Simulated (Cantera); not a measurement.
An adiabatic, constant-volume homogeneous reactor starts with C2H4 : O2 : N2 = 1 : 4.62 : 17.4 (molar parts), at 1250 K and 1.01 bar.

Computed with Cantera and GRI-Mech 3.0 (53 species, 325 reactions). GRI-Mech 3.0 was tuned for natural gas; its chemistry of ethylene as a main component is partial and can be far from experiment.

Predict: time of steepest temperature rise; temperature at 9.00 s; equilibrium temperature; x(O2) at 9.00 s; x(HCO) at 9.00 s; x(NO2) at 9.00 s.


* **time of steepest temperature rise**: 0.176 ms
* **temperature at 9.00 s**: 2717 K
* **equilibrium temperature**: 2717 K
* **x(O2) at 9.00 s**: 0.0648 (gas-phase equilibrium 0.0648)
* **x(HCO) at 9.00 s**: 9.91e-9 (gas-phase equilibrium 9.91e-9)
* **x(NO2) at 9.00 s**: 1.05e-5 (gas-phase equilibrium 1.05e-5)
